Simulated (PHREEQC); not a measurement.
PHREEQC input (ion-association model, wateq4f.dat):

```
SOLUTION_SPECIES
  PO4-3 + 3H+ = H3PO4  # constants of phreeqc.dat
    -log_k 21.721
    -delta_h -10.1 kJ
SOLUTION 1
  temp 25
  units mol/kgw
  pH 7 charge
  P 0.058
  Na 0.0019
END
```

Output (species under 1e-10 mol/kgw left out):

```
Initial solution 1.

-----------------------------Solution composition------------------------------

	Elements           Molality       Moles

	Na                1.900e-03   1.900e-03
	P                 5.800e-02   5.800e-02

----------------------------Description of solution----------------------------

                                       pH  =   1.809      Charge balance
                                       pe  =   4.000
                        Activity of water  =   0.999
                 Ionic strength (mol/kgw)  =   1.935e-02
                       Mass of water (kg)  =   1.000e+00
                 Total alkalinity (eq/kg)  =  -5.610e-02
                       Temperature (°C)  =  25.00
                  Electrical balance (eq)  =  -1.227e-12
 Percent error, 100*(Cat-|An|)/(Cat+|An|)  =  -0.00
                               Iterations  =  12
                                  Total H  = 1.111845e+02
                                  Total O  = 5.573822e+01

----------------------------Distribution of species----------------------------

                                               Log       Log       Log    mole V
   Species          Molality    Activity  Molality  Activity     Gamma  cm³/mol

   H+              1.745e-02   1.554e-02    -1.758    -1.809    -0.050      0.00
   H2O             5.551e+01   9.987e-01     1.744    -0.001     0.000     18.07
Na            1.900e-03
   Na+             1.900e-03   1.660e-03    -2.721    -2.780    -0.059     (0)
   NaHPO4-         2.503e-10   2.195e-10    -9.602    -9.659    -0.057     (0)
P             5.800e-02
   H3PO4           3.865e-02   3.883e-02    -1.413    -1.411     0.002     (0)
   H2PO4-          1.935e-02   1.697e-02    -1.713    -1.770    -0.057     (0)
   HPO4-2          1.154e-07   6.780e-08    -6.938    -7.169    -0.231     (0)
   NaHPO4-         2.503e-10   2.195e-10    -9.602    -9.659    -0.057     (0)

------------------------------Saturation indices-------------------------------

  Phase               SI** log IAP   log K(298 K,   1 atm)

  H2(g)           -11.62    -14.77   -3.15  H2
  H2O(g)           -1.51     -0.00    1.51  H2O
  O2(g)           -59.95    -62.85   -2.89  O2

**For a gas, SI = log10(fugacity). Fugacity = pressure * phi / 1 atm.
  For ideal gases, phi = 1.
```

Precipitation was switched off in this run. H3PO4, which wateq4f.dat lacks, is added to it with the constant of phreeqc.dat. Rows of some solids may be left out of the saturation table. The pe isn't typed and stays at its default of 4, so the indices of metals, sulfur and redox gases mean little.
